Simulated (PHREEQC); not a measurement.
PHREEQC input (Pitzer model, pitzer.dat):

```
SOLUTION 1
  temp 25
  units mol/kgw
  pH 7 charge
  Cl 4.828
  Li 0.66
  Ba 0.084
  Mg 2
END
```

Output (species under 1e-10 mol/kgw left out):

```
Initial solution 1.

-----------------------------Solution composition------------------------------

	Elements           Molality       Moles

	Ba                8.400e-02   8.400e-02
	Cl                4.828e+00   4.828e+00
	Li                6.600e-01   6.600e-01
	Mg                2.000e+00   2.000e+00

----------------------------Description of solution----------------------------

                                       pH  =   4.999      Charge balance
                                       pe  =   4.000
    Specific Conductance (µS/cm,  25°C)  = 137503
                        Density (g/cm³)  =   1.15987
                               Volume (L)  =   1.06554
                        Activity of water  =   0.798
                 Ionic strength (mol/kgw)  =   6.912e+00
                       Mass of water (kg)  =   1.000e+00
                 Total alkalinity (eq/kg)  =   1.979e-16
                       Temperature (°C)  =  25.00
                  Electrical balance (eq)  =  -6.066e-14
 Percent error, 100*(Cat-|An|)/(Cat+|An|)  =  -0.00
                               Iterations  =  13
                         Gamma iterations  =   5
                      Osmotic coefficient  =   1.65754
                         Density of water  =   0.99704
                                  Total H  = 1.110124e+02
                                  Total O  = 5.550622e+01

----------------------------Distribution of species----------------------------

                                                    MacInnes  MacInnes
                                MacInnes       Log       Log       Log    mole V
   Species          Molality    Activity  Molality  Activity     Gamma  cm³/mol

   H+              1.355e-06   1.003e-05    -5.868    -4.999     0.869      0.00
   OH-             1.728e-08   8.053e-10    -7.762    -9.094    -1.332      5.88
   H2O             5.551e+01   7.976e-01     1.744    -0.098     0.000     18.07
Ba            8.400e-02
   Ba+2            8.400e-02   1.348e-01    -1.076    -0.870     0.205     -5.31
Cl            4.828e+00
   Cl-             4.828e+00   3.060e+00     0.684     0.486    -0.198     20.22
Li            6.600e-01
   Li+             6.600e-01   2.988e+00    -0.180     0.475     0.656      0.21
Mg            2.000e+00
   Mg+2            2.000e+00   1.324e+01     0.301     1.122     0.821    -17.38
   MgOH+           1.338e-06   1.636e-06    -5.874    -5.786     0.087     (0)

------------------------------Saturation indices-------------------------------

  Phase               SI** log IAP   log K(298 K,   1 atm)

  Bischofite       -3.09      1.50    4.59  MgCl2:6H2O
  Brucite          -6.19    -17.07  -10.88  Mg(OH)2
  H2O(g)           -1.60     -0.10    1.50  H2O
  MgCl2_2H2O      -12.66      1.90   14.56  MgCl2:2H2O
  MgCl2_4H2O       -5.28      1.70    6.98  MgCl2:4H2O

**For a gas, SI = log10(fugacity). Fugacity = pressure * phi / 1 atm.
  For ideal gases, phi = 1.
```

This is a speciation only: nothing precipitates in the calculation. Complexes and solids missing from the database can't appear. Rows of some solids may be left out of the saturation table. The pe isn't typed and stays at its default of 4, so the indices of metals, sulfur and redox gases mean little.
